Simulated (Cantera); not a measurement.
Input: 1 mol Si, 1.4 mol HBr, 0.69 mol N2, at 13000 Pa.

Method: chemical equilibrium by Gibbs-energy minimisation in Cantera with the NASA 1993 tables (ideal gas, pure condensed phases). Candidate condensed phases: Br2, Si, Si3N4; 28 gas species. N2 is the only nitrogen source here; it is nearly inert below about 1500 K, so the nitride shown seldom forms there in practice. The tables' values for SiBr3, SiBr are old estimates; treat these amounts as uncertain. Kinetics and transport are ignored.

log p: log10 of the partial pressure in bar; n: condensed amount in mol.

```tsv
T (°C)	log p HBr	log p H2	log p SiBr2	log p N2	log p SiBr4	log p SiBr3	log p Br	n Si3N4(s)
477	-1.16	-1.50	-11.42	-1.89	-1.80	-8.36	-8.46	0.278
577	-1.15	-1.51	-9.16	-1.91	-1.81	-6.98	-7.20	0.279
677	-1.14	-1.52	[?]	-1.91	-1.82	-5.89	[?]	0.281
777	-1.13	-1.53	-5.94	-1.92	-1.83	-5.00	-5.40	0.281
877	-1.13	-1.54	-4.76	-1.92	-1.84	-4.28	-4.74	0.282
977	-1.13	-1.54	[?]	-1.92	-1.85	-3.68	[?]	0.282
1077	-1.13	-1.54	-2.96	-1.91	-1.88	-3.18	-3.71	0.280
1177	-1.15	-1.55	-2.31	-1.87	-1.99	-2.83	-3.31	0.272
1277	-1.20	-1.55	-1.86	-1.79	-2.28	-2.67	-3.01	0.250
1377	-1.30	-1.51	-1.62	-1.70	-2.82	-2.76	-2.81	0.218
```

Question: Some entries are withheld; supply them.

Answer: 
- 977, log p SiBr2: -3.78
- 977, log p Br: -4.18
- 677, log p SiBr2: -7.38
- 677, log p Br: -6.21
